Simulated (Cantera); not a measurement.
# Gas-phase reforming

An isothermal, constant-pressure homogeneous reactor starts with CH4 : CO2 = 1 : 6.2 (molar parts), at 1375 K and 750 Torr.

Model: GRI-Mech 3.0 (53 species, 325 reactions), integrated in Cantera.

| t (s) | x CH4 | x CO2 | x CH2O | x CH2 | x O2 | x H2O2 |
|---|---|---|---|---|---|---|
| 2.00e-6 | 0.139 | 0.861 | <1e-12 | <1e-12 | <1e-12 | <1e-12 |
| 1.29e-5 | 0.139 | 0.861 | <1e-12 | <1e-12 | <1e-12 | <1e-12 |
| 8.38e-5 | 0.139 | 0.861 | 2.21e-12 | <1e-12 | <1e-12 | <1e-12 |
| 0.000543 | 0.139 | 0.861 | 4.39e-10 | 1.98e-12 | <1e-12 | <1e-12 |
| 0.00352 | 0.139 | 0.861 | 3.28e-8 | 1.40e-11 | <1e-12 | <1e-12 |
| 0.0228 | 0.139 | 0.861 | 4.02e-7 | 3.26e-11 | <1e-12 | <1e-12 |
| 0.147 | 0.137 | 0.860 | 1.50e-6 | 9.17e-11 | <1e-12 | <1e-12 |
| 0.954 | 0.127 | 0.848 | 1.44e-6 | 8.89e-11 | <1e-12 | <1e-12 |
| 6.18 | 0.0812 | 0.754 | 2.84e-6 | 2.50e-10 | <1e-12 | <1e-12 |
| 40.0 | 0.0153 | 0.557 | 2.67e-6 | 4.98e-10 | <1e-12 | <1e-12 |
x: mole fraction; the columns are a selection and need not sum to one.

Equilibrium at this temperature and pressure: CH4 1.53e-8, CO2 0.413, CH2O 1.10e-8, CH2 <1e-12, O2 <1e-12, H2O2 <1e-12 (gas phase only).
